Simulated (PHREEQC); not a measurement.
# Brine

Solution (25 °C): 0.56 mol Na2SO4, 0.033 mol SrCl2 and 0.42 mol H2SO4 per kg of water. Closed to the air; pH follows from the charge balance.

Computed with PHREEQC (Pitzer model, pitzer.dat).

Precipitation was switched off in this run.

Task: Estimate the pH, ionic strength, density.

Result: pH 0.70; ionic strength 1.92 mol/kgw; density 1.087 g/cm³.

Task: In which forms is S present?

Result: HSO4- 57 %, SO4-2 43 % of the S.

Saturation is exceeded, for instance for Celestite; the values hold only as long as no solid forms. In brines, pH and single-ion activities rest on the MacInnes convention.
